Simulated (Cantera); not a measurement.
Charge: 1 mol TiCl₄, 3.3 mol H₂O, 38 mol N₂, 210 mol H₂, equilibrated at 1302 °C and 1000 Pa.

These are equilibrium values from Cantera (NASA tables, ideal gas, pure condensed phases), not measurements of a reactor. Candidate condensed phases: H₂O, NH₄Cl, Ti, TiCl₂, TiCl₃, TiCl₄, TiN, TiO, TiO₂, Ti₂O₃, Ti₃O₅, Ti₄O₇; 38 gas species. Equilibrium is a limit: real reactors are often held back by kinetics, nucleation or transport.

Base state: H₂ 0.827, N₂ 0.150, HCl 0.0158, H₂O 0.00645, H 0.000378 (mole fractions); condensed: Ti₃O₅(s).

What changes in the equilibrium state with this change: pressure from 1000 Pa to 133 Pa?


```
species          before    after
-------------  --------  -------
H₂                0.827    0.827
N₂                0.150    0.150
HCl              0.0158   0.0158
H              0.000378  0.00103
Cl              5.73e-6  1.57e-5
H₂O             0.00645  0.00644
Ti₃O₅(s), mol     0.333    0.333
```

What changes in the equilibrium state with this change: temperature from 1302 °C to 1050 °C?


```csv
species,before,after
H₂,0.827,0.829
N₂,0.150,0.150
HCl,0.0158,0.0158
H₂O,0.00645,0.00513
H,0.000378,1.44e-5
"Ti₃O₅(s), mol",0.333,0
"TiO₂(rutile), mol",0,1.00
```
